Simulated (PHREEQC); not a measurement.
0.053 g of hydrous ferric oxide (600 m²/g; 0.2 weak and 0.005 strong sites per Fe, Dzombak-Morel constants, diffuse double layer) in 1 kg of water with 0.1 mol/kgw of an inert sodium salt, at 25 °C; the pH is set by adding NaOH or the inert anion's acid. Oxygen is held at 0.21 atm. CO2 from the air is kept out. No solid was allowed to form.

Base run: PHREEQC, ion-association model, wateq4f.dat. Each further column changes one thing. The table gives surface charge σ (C/m²).

| pH | base | background salt from 0.1 to 0.01 mol/kgw | oxide from 0.053 to 0.27 g/kgw | 6.2e-05 mol/kgw NaAsO2 added |
|---|---|---|---|---|
| 4 | 0.321 | 0.216 | 0.321 | 0.234 |
| 5 | 0.215 | [?] | 0.215 | 0.156 |
| 5.5 | 0.159 | 0.077 | 0.159 | 0.119 |
| 6.5 | 0.074 | 0.030 | 0.074 | [?] |
| 7 | 0.045 | 0.017 | 0.045 | 0.037 |
| 8 | 0.004 | 0.001 | 0.004 | 0.003 |
| 9 | -0.034 | -0.013 | -0.034 | -0.029 |
| 9.5 | -0.060 | -0.024 | -0.060 | -0.051 |
| 10.5 | -0.137 | -0.064 | -0.137 | -0.127 |
| 11 | -0.190 | -0.099 | -0.190 | [?] |
| 12 | -0.306 | -0.229 | -0.307 | -0.306 |

### Question
Fill in the missing entries.

### Answer

- 5, background salt from 0.1 to 0.01 mol/kgw: 0.113
- 6.5, 6.2e-05 mol/kgw NaAsO2 added: 0.059
- 11, 6.2e-05 mol/kgw NaAsO2 added: -0.184
